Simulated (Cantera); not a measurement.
A perfectly stirred reactor is fed with 75.0 % CH4, 24.7 % CO2, 0.285 % N2, at 43000 Pa; it is held at 2148 K, and followed from long to short residence time.

Detailed kinetics in Cantera: GRI-Mech 3.0 (53 species, 325 reactions). GRI-Mech 3.0 stops at C3 and has no aromatics, soot or wall deposition, so with more carbon than oxygen in the feed, carbon stays in small species such as C2H2 where larger ones or solid carbon would form.

**Question.** Predict: x(CH4) at τ = 28.0 s; x(CO2) at τ = 28.0 s; x(CH2O) at τ = 28.0 s; x(CH4) at τ = 37.0 ms; x(CO2) at τ = 37.0 ms; x(O) at τ = 37.0 ms; x(CH2O) at τ = 37.0 ms.

**Answer.** 
```json
{
 "x(CH4) at τ = 28.0 s": "0.000610",
 "x(CO2) at τ = 28.0 s": "3.06e-6",
 "x(CH2O) at τ = 28.0 s": "2.67e-8",
 "x(CH4) at τ = 37.0 ms": "0.0105",
 "x(CO2) at τ = 37.0 ms": "0.00207",
 "x(O) at τ = 37.0 ms": "3.35e-8",
 "x(CH2O) at τ = 37.0 ms": "6.11e-7"
}
```
